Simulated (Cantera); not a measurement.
# Reactions in the system H-I-Mg-O

Source: NASA polynomial tables (part measured, part estimated), evaluated in Cantera. Values are per mole of reaction as written; species without (g) are pure solids or liquids, kept so even where they would boil at 1 bar.

4 H(g) + MgI2 + 2 O(g) → 2 HI(g) + Mg(OH)2

| T (K) | ΔH° (kJ) | ΔS° (J/K) | ΔG° (kJ) | log10 K |
|---|---|---|---|---|
| 475 | -1885.3 | -460.7 | -1666.4 | 183.25 |
| 575 | -1889.9 | -469.6 | -1619.9 | 147.15 |
| 675 | -1894.1 | -476.4 | -1572.6 | 121.69 |
| 775 | -1898.1 | -481.8 | -1524.7 | 102.76 |
| 875 | -1901.7 | -486.3 | -1476.2 | 88.13 |

MgO + H2O(g) → Mg(OH)2

```csv
T (K),ΔH° (kJ),ΔS° (J/K),ΔG° (kJ),log10 K
475,-79.2,-146.5,-9.7,1.06
575,-77.3,-142.8,4.8,-0.44
675,-75.2,-139.4,18.9,-1.46
775,-73.0,-136.4,32.7,-2.20
875,-70.8,-133.7,46.2,-2.76
```
